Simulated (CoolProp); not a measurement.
The fluid at 383.21 K and 0.141 MPa is compressed adiabatically to 0.656 MPa with isentropic efficiency 0.6. The same conditions are run with several fluids, on thermodynamics alone (safety and materials aside).

Computed with CoolProp (reference Helmholtz-energy equation of state of each fluid (methanol: de Reuck 1993; diethyl ether: Thol 2014; R124: de Vries 1995; R114: Platzer 1990)). The equations of Platzer and Polt are older, rougher fits.

Rank methanol, diethyl ether, R124, R114 by work (kJ/kg), highest first.

methanol (281), diethyl ether (109), R124 (61.5), R114 (48.3)

```csv
fluid,final temperature (K),final density (kg/m³)
methanol,541.4,4.77
diethyl ether,442.9,14.3
R124,455.6,24.6
R114,447.1,32.0
```
